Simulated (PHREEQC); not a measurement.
Dissolve 6.6 mmol/kgw Cu(NO3)2 at 25 °C. Closed to the air; pH follows from the charge balance.

The numbers come from PHREEQC with the ion-association model, wateq4f.dat.

Question: Give the saturation index SI = log(IAP/K) of Tenorite (CuO), Cu2(OH)3NO3 (Cu2(OH)3NO3), Cu(OH)2 (Cu(OH)2), before anything precipitates. Which could form?

Answer: Tenorite -0.32; Cu2(OH)3NO3 -1.44; Cu(OH)2 -1.34. All of them are undersaturated. (pH 4.85.)

A positive SI says that a solid can form, not how fast.
